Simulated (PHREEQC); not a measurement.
PHREEQC input (ion-association model, phreeqc.dat):

```
SOLUTION 1
  temp 25
  units mmol/kgw
  pH 7 charge
  Cl 4.1
END
USE solution 1
INCREMENTAL_REACTIONS true
KINETICS 1
  Pyrite
    -m0 0.037
    -parms -0.2 0.67 0.5 -0.11
  -steps 500000 500000 500000 500000 500000 500000 500000 500000 500000 500000 500000 500000 500000 500000 500000 500000
  -cvode true
EQUILIBRIUM_PHASES 1
  Fe(OH)3(a) 0 0
  O2(g) -0.68 10
SELECTED_OUTPUT 1
  -reset false
  -pH true
  -pe true
  -ionic_strength true
  -water true
  -kinetic_reactants Pyrite
  -totals Cl Fe S Fe(2) Fe(3) S(-2) S(6)
  -molalities H+ Fe+2 Cl- SO4-2 OH- O2 HSO4- S-2 HS- H2S
    FeOH+ Fe(OH)3- FeCl+ FeSO4 FeHSO4+ Fe(HS)2 Fe(HS)3- Fe+3 FeOH+2 Fe(OH)2+
    Fe(OH)3 Fe(OH)4- Fe(OH)2 Fe2(OH)2+4 Fe3(OH)4+5 FeCl+2 FeCl2+ FeCl3 FeSO4+ FeHSO4+2
    Fe(SO4)2-
  -equilibrium_phases Fe(OH)3(a)
  -saturation_indices Pyrite
PRINT
  -reset false
END
```

Selected output (columns that matter, 16 of 16 rows; time (s) added in front):

```
time (s)	pH	mu	Fe	S	m_H+	m_Cl-	m_SO4-2	m_OH-	m_HSO4-	m_Fe+3	m_FeOH+2	si_Pyrite	k_Pyrite	dk_Pyrite
500000	2.4144	0.0041153	2.2558e-06	4.5117e-06	0.0041025	0.0040999	3.4436e-06	2.8191e-12	1.0517e-06	9.2557e-07	1.1526e-06	-230.46	0.036998	-2.2558e-06
1e+06	2.4142	0.0041305	4.5114e-06	9.0228e-06	0.004105	0.0040998	6.8622e-06	2.818e-12	2.0961e-06	1.8388e-06	2.2877e-06	-229.57	0.036995	-2.2556e-06
1.5e+06	2.414	0.0041455	6.7668e-06	1.3534e-05	0.0041075	0.0040998	1.0257e-05	2.8169e-12	3.1335e-06	2.7401e-06	3.4058e-06	-229.04	0.036993	-2.2553e-06
2e+06	2.4138	0.0041604	9.0218e-06	1.8044e-05	0.00411	0.0040997	1.3627e-05	2.8158e-12	4.164e-06	3.6299e-06	4.5076e-06	-228.68	0.036991	-2.2551e-06
2.5e+06	2.4136	0.0041752	1.1277e-05	2.2553e-05	0.0041125	0.0040996	1.6975e-05	2.8147e-12	5.188e-06	4.5086e-06	5.5936e-06	-228.39	0.036989	-2.2548e-06
3e+06	2.4133	0.0041899	1.3531e-05	2.7063e-05	0.0041149	0.0040995	2.0301e-05	2.8136e-12	6.2056e-06	5.3764e-06	6.6642e-06	-228.16	0.036986	-2.2546e-06
3.5e+06	2.4131	0.0042045	1.5786e-05	3.1571e-05	0.0041174	0.0040995	2.3606e-05	2.8125e-12	7.2171e-06	6.2338e-06	7.7199e-06	-227.97	0.036984	-2.2544e-06
4e+06	2.4129	0.0042189	1.804e-05	3.608e-05	0.0041198	0.0040994	2.689e-05	2.8114e-12	8.2225e-06	7.081e-06	8.7612e-06	-227.8	0.036982	-2.2541e-06
4.5e+06	2.4127	0.0042333	2.0294e-05	4.0587e-05	0.0041222	0.0040993	3.0154e-05	2.8103e-12	9.2222e-06	7.9184e-06	9.7885e-06	-227.65	0.03698	-2.2539e-06
5e+06	2.4125	0.0042475	2.2547e-05	4.5095e-05	0.0041246	0.0040992	3.3398e-05	2.8093e-12	1.0216e-05	8.7462e-06	1.0802e-05	-227.52	0.036977	-2.2536e-06
5.5e+06	2.4123	0.0042616	2.4801e-05	4.9601e-05	0.004127	0.0040992	3.6623e-05	2.8082e-12	1.1205e-05	9.5647e-06	1.1803e-05	-227.4	0.036975	-2.2534e-06
6e+06	2.4121	0.0042756	2.7054e-05	5.4108e-05	0.0041294	0.0040991	3.9829e-05	2.8071e-12	1.2188e-05	1.0374e-05	1.279e-05	-227.29	0.036973	-2.2532e-06
6.5e+06	2.4118	0.0042896	2.9307e-05	5.8613e-05	0.0041318	0.004099	4.3018e-05	2.806e-12	1.3166e-05	1.1175e-05	1.3766e-05	-227.19	0.036971	-2.2529e-06
7e+06	2.4116	0.0043034	3.1559e-05	6.3119e-05	0.0041342	0.004099	4.6189e-05	2.805e-12	1.4139e-05	1.1967e-05	1.4729e-05	-227.1	0.036968	-2.2527e-06
7.5e+06	2.4114	0.0043171	3.3812e-05	6.7624e-05	0.0041365	0.0040989	4.9342e-05	2.8039e-12	1.5108e-05	1.2751e-05	1.568e-05	-227.02	0.036966	-2.2524e-06
8e+06	2.4112	0.0043308	3.6064e-05	7.2128e-05	0.0041389	0.0040988	5.248e-05	2.8029e-12	1.6071e-05	1.3527e-05	1.662e-05	-226.94	0.036964	-2.2522e-06
```

Species that the database lacks are ignored.
